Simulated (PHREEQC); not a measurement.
Part of a PHREEQC output (ion-association model, wateq4f.dat) (species under 1e-09 mol/kgw left out):

```
Initial solution 1.

-----------------------------Solution composition------------------------------

	Elements           Molality       Moles

	C(4)              1.000e-01   1.000e-01
	N(-3)             1.000e-01   1.000e-01

----------------------------Description of solution----------------------------

                                       pH  =   7.834      Charge balance
                                       pe  =   4.000
                        Activity of water  =   0.997
                 Ionic strength (mol/kgw)  =   9.848e-02
                       Mass of water (kg)  =   1.000e+00
                 Total alkalinity (eq/kg)  =   1.000e-01
                       Total CO2 (mol/kg)  =   1.000e-01
                       Temperature (°C)  =  20.00
                  Electrical balance (eq)  =  -1.249e-14
 Percent error, 100*(Cat-|An|)/(Cat+|An|)  =  -0.00
                               Iterations  =   5
                                  Total H  = 1.115071e+02
                                  Total O  = 5.580357e+01

----------------------------Distribution of species----------------------------

                                               Log       Log       Log    mole V
   Species          Molality    Activity  Molality  Activity     Gamma  cm³/mol

   OH-             6.045e-07   4.620e-07    -6.219    -6.335    -0.117     (0)
   H+              1.771e-08   1.464e-08    -7.752    -7.834    -0.082      0.00
   H2O             5.551e+01   9.966e-01     1.744    -0.001     0.000     18.05
C(4)          1.000e-01
   HCO3-           9.679e-02   7.652e-02    -1.014    -1.116    -0.102     (0)
   CO2             2.648e-03   2.709e-03    -2.577    -2.567     0.010     (0)
   CO3-2           5.633e-04   2.201e-04    -3.249    -3.657    -0.408     (0)
N(-3)         1.000e-01
   NH4+            9.792e-02   7.673e-02    -1.009    -1.115    -0.106     (0)
   NH3             2.084e-03   2.084e-03    -2.681    -2.681     0.000     (0)

------------------------------Saturation indices-------------------------------

  Phase               SI** log IAP   log K(293 K,   1 atm)

  CO2(g)           -1.16     -2.57   -1.41  CO2
  H2(g)           -23.67    -26.80   -3.13  H2
  H2O(g)           -1.64     -0.00    1.64  H2O
  NH3(g)           -4.55     -2.68    1.87  NH3
  O2(g)           -37.58    -40.43   -2.85  O2

**For a gas, SI = log10(fugacity). Fugacity = pressure * phi / 1 atm.
  For ideal gases, phi = 1.
```

Task: What share of the N does its main species hold, and what mean charge does dissolved N carry?

Result: NH4+ holds 98 % of the N; over all its species the charge per N is 0.98.

This is a speciation only: nothing precipitates in the calculation. Species that the database lacks are ignored. Carbamate, which ammonia and carbonate form, is missing from the database. Rows of some solids may be left out of the saturation table. The pe isn't typed and stays at its default of 4, so the indices of metals, sulfur and redox gases mean little.
